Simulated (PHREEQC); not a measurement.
PHREEQC input (Pitzer model, pitzer.dat):

```
SOLUTION 1
  temp 12
  units mol/kgw
  pH 7 charge
  Cl 0.0024
  Mg 0.00149
  C(4) 0.077
  Na 0.154
  S(6) 0.00029
END
```

Output (species under 1e-10 mol/kgw left out):

```
Initial solution 1.

-----------------------------Solution composition------------------------------

	Elements           Molality       Moles

	C(4)              7.700e-02   7.700e-02
	Cl                2.400e-03   2.400e-03
	Mg                1.490e-03   1.490e-03
	Na                1.540e-01   1.540e-01
	S(6)              2.900e-04   2.900e-04

----------------------------Description of solution----------------------------

                                       pH  =  11.591      Charge balance
                                       pe  =   4.000
    Specific Conductance (µS/cm,  12°C)  = 9426
                        Density (g/cm³)  =   1.00833
                               Volume (L)  =   1.00001
                        Activity of water  =   0.996
                 Ionic strength (mol/kgw)  =   2.298e-01
                       Mass of water (kg)  =   1.000e+00
                 Total alkalinity (eq/kg)  =   1.540e-01
                       Total CO2 (mol/kg)  =   7.700e-02
                       Temperature (°C)  =  12.00
                  Electrical balance (eq)  =  -1.773e-11
 Percent error, 100*(Cat-|An|)/(Cat+|An|)  =  -0.00
                               Iterations  =  16
                         Gamma iterations  =   3
                      Osmotic coefficient  =   0.82560
                         Density of water  =   0.99950
                                  Total H  = 1.110163e+02
                                  Total O  = 5.574029e+01

----------------------------Distribution of species----------------------------

                                                    MacInnes  MacInnes
                                MacInnes       Log       Log       Log    mole V
   Species          Molality    Activity  Molality  Activity     Gamma  cm³/mol

   OH-             1.893e-03   1.362e-03    -2.723    -2.866    -0.143     -4.22
   H2O             5.551e+01   9.965e-01     1.744    -0.002     0.000     18.03
C(4)          7.700e-02
   CO3-2           7.408e-02   1.936e-02    -1.130    -1.713    -0.583     -3.95
   HCO3-           1.914e-03   1.478e-03    -2.718    -2.830    -0.112     24.30
   MgCO3           1.009e-03   1.009e-03    -2.996    -2.996     0.000    -17.07
   CO2             1.007e-08   1.034e-08    -7.997    -7.985     0.011     33.77
Cl            2.400e-03
   Cl-             2.400e-03   1.696e-03    -2.620    -2.771    -0.151     17.88
Mg            1.490e-03
   MgCO3           1.009e-03   1.009e-03    -2.996    -2.996     0.000    -17.07
   Mg+2            4.597e-04   7.377e-05    -3.338    -4.132    -0.795    -20.47
   MgOH+           2.162e-05   1.358e-05    -4.665    -4.867    -0.202     (0)
Na            1.540e-01
   Na+             1.540e-01   1.082e-01    -0.812    -0.966    -0.153     -1.68
S(6)          2.900e-04
   SO4-2           2.900e-04   6.965e-05    -3.538    -4.157    -0.619     14.60

------------------------------Saturation indices-------------------------------

  Phase               SI** log IAP   log K(285 K,   1 atm)

  Bischofite      -14.44     -9.68    4.76  MgCl2:6H2O
  Brucite           1.18     -9.86  -11.04  Mg(OH)2
  Burkeite        -15.05    -15.82   -0.77  Na6CO3(SO4)2
  CO2(g)           -6.69     -7.99   -1.30  CO2
  Epsomite         -6.35     -8.30   -1.95  MgSO4:7H2O
  H2O(g)           -1.85     -0.00    1.85  H2O
  Halite           -5.28     -3.74    1.55  NaCl
  Hexahydrite      -6.77     -8.30   -1.53  MgSO4:6H2O
  Kieserite        -8.22     -8.29   -0.07  MgSO4:H2O
  Leonhardite      -7.41     -8.30   -0.89  MgSO4:4H2O
  Magnesite         1.94     -5.85   -7.78  MgCO3
  MgCl2_2H2O      -25.37     -9.68   15.69  MgCl2:2H2O
  MgCl2_4H2O      -16.92     -9.68    7.24  MgCl2:4H2O
  Mirabilite       -4.24     -6.10   -1.86  Na2SO4:10H2O
  Nahcolite        -3.53    -14.27  -10.74  NaHCO3
  Natron           -2.83     -3.66   -0.82  Na2CO3:10H2O
  Pentahydrite     -7.01     -8.30   -1.28  MgSO4:5H2O
  Thenardite       -5.85     -6.09   -0.24  Na2SO4
  Trona            -6.53    -17.92  -11.38  Na3H(CO3)2:2H2O

**For a gas, SI = log10(fugacity). Fugacity = pressure * phi / 1 atm.
  For ideal gases, phi = 1.
```

Precipitation was switched off in this run. Saturation is exceeded, for instance for Magnesite (slow to form); the values hold only as long as no solid forms. Constants without temperature data keep their 25 °C values here. Rows of some solids may be left out of the saturation table. The pe isn't typed and stays at its default of 4, so the indices of metals, sulfur and redox gases mean little. Solids whose constants lack an enthalpy keep their 25 °C log K in the table.
